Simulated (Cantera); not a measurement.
An adiabatic, constant-volume homogeneous reactor starts with 2.47 % C₂H₄, 12.3 % O₂, 85.2 % N₂, at 1150 K and 270 Torr.

Computed with Cantera and GRI-Mech 3.0 (53 species, 325 reactions). GRI-Mech 3.0 was tuned for natural gas; its chemistry of ethylene as a main component is partial and can be far from experiment.

Problem. Predict: time of steepest temperature rise; temperature at 0.500 s; equilibrium temperature; x(O₂) at 0.500 s; x(NO) at 0.500 s; x(N₂O) at 0.500 s.

Solution. 
```
Quantity                                                            Result
---------------------------------  ---------------------------------------
time of steepest temperature rise                                  1.35 ms
temperature at 0.500 s                                              2222 K
equilibrium temperature                                             2221 K
x(O₂) at 0.500 s                     0.0464 (gas-phase equilibrium 0.0461)
x(NO) at 0.500 s                   0.00588 (gas-phase equilibrium 0.00644)
x(N₂O) at 0.500 s                  3.08e-7 (gas-phase equilibrium 3.10e-7)
```
